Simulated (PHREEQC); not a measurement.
Part of a PHREEQC output (ion-association model, phreeqc.dat) (species under 1e-09 mol/kgw left out):

```
Initial solution 1.

-----------------------------Solution composition------------------------------

	Elements           Molality       Moles

	Cl                3.500e-04   3.500e-04
	F                 2.400e-03   2.400e-03
	Na                2.550e-03   2.550e-03
	S(6)              1.100e-03   1.100e-03

----------------------------Description of solution----------------------------

                                       pH  =   3.026      Charge balance
                                       pe  =   4.000
    Specific Conductance (µS/cm,  25°C)  = 689
                        Density (g/cm³)  =   1.00167
                               Volume (L)  =   0.99856
                        Activity of water  =   1.000
                 Ionic strength (mol/kgw)  =   4.566e-03
                       Mass of water (kg)  =   1.000e+00
                 Total alkalinity (eq/kg)  =  -2.400e-03
                       Temperature (°C)  =  25.00
                           Pressure (atm)  = 100.00
                  Electrical balance (eq)  =  -4.077e-17
 Percent error, 100*(Cat-|An|)/(Cat+|An|)  =  -0.00
                               Iterations  =   7
                                  Total H  = 1.110148e+02
                                  Total O  = 5.551062e+01

----------------------------Distribution of species----------------------------

                                               Log       Log       Log    mole V
   Species          Molality    Activity  Molality  Activity     Gamma  cm³/mol

   H+              1.005e-03   9.409e-04    -2.998    -3.026    -0.029      0.00
   H2O             5.551e+01   9.999e-01     1.744    -0.000     0.000     17.99
Cl            3.500e-04
   Cl-             3.500e-04   3.254e-04    -3.456    -3.488    -0.032     18.17
F             2.400e-03
   HF              1.322e-03   1.323e-03    -2.879    -2.878     0.000     12.70
   F-              1.067e-03   9.912e-04    -2.972    -3.004    -0.032     -1.01
   HF2-            5.186e-06   4.824e-06    -5.285    -5.317    -0.031     22.13
   NaF             1.295e-06   1.296e-06    -5.888    -5.887     0.000      7.56
Na            2.550e-03
   Na+             2.539e-03   2.364e-03    -2.595    -2.626    -0.031     -1.11
   NaSO4-          9.761e-06   9.097e-06    -5.010    -5.041    -0.031     13.40
   NaF             1.295e-06   1.296e-06    -5.888    -5.887     0.000      7.56
S(6)          1.100e-03
   SO4-2           1.022e-03   7.689e-04    -2.990    -3.114    -0.124     14.20
   HSO4-           6.809e-05   6.334e-05    -4.167    -4.198    -0.031     40.10
   NaSO4-          9.761e-06   9.097e-06    -5.010    -5.041    -0.031     13.40

------------------------------Saturation indices-------------------------------

  Phase               SI** log IAP   log K(298 K, 100 atm)

  H2(g)           -14.10    -17.25   -3.15  H2
  H2O(g)           -1.47     -0.00    1.47  H2O
  Halite           -7.70     -6.11    1.59  NaCl
  O2(g)           -55.02    -57.96   -2.95  O2

**For a gas, SI = log10(fugacity). Fugacity = pressure * phi / 1 atm.
  For ideal gases, phi = 1.
```

Problem. What share of the F does its main species hold, and what mean charge does dissolved F carry?

Solution. HF holds 55 % of the F; over all its species the charge per F is -0.45.

No solid was allowed to form. Under pressure, the constants of complexes without a molar volume in the database are unreliable. Rows of some solids may be left out of the saturation table. The pe isn't typed and stays at its default of 4, so the indices of metals, sulfur and redox gases mean little. Solids without a molar volume get a wrong pressure term in the table.
